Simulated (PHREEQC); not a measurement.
Synthetic water in mmol/kgw, 25 °C, pH 6.34, pe 0.3:

| constituent | mmol/kgw |
|---|---|
| Na | 1.51 |
| K | 0.11 |
| Ca | 2.73 |
| Mg | 1.89 |
| Cl | 7.17 |
| S(6) | 0.721 |
| Alkalinity (meq/kgw) | 2.52 |
| Ba | 0.02 |

Valence states are taken as typed.

Computed with PHREEQC (ion-association model, phreeqc.dat).

```
Property                      Result
--------------------  --------------
ionic strength        0.0155 mol/kgw
specific conductance      1170 µS/cm
charge-balance error          -1.1 %
```

```tsv
species	molality	activity	log γ
Cl-	0.00717	0.00632	-0.055
Ca+2	0.00259	0.00160	-0.208
HCO3-	0.00244	0.00216	-0.052
CO2	0.00221	0.00222	0.002
Mg+2	0.00177	0.00111	-0.204
Na+	0.00151	0.00133	-0.053
SO4-2	0.000537	0.000330	-0.211
K+	0.000110	9.66e-5	-0.055
CaSO4	9.37e-5	9.40e-5	0.002
MgSO4	8.55e-5	8.58e-5	0.002
CaHCO3+	4.96e-5	4.41e-5	-0.051
MgHCO3+	3.17e-5	2.80e-5	-0.055
Ba+2	1.79e-5	1.09e-5	-0.216
```

No solid was allowed to form. Examples of supersaturated solids here: Barite. Others may be too. Species that the database lacks are ignored.
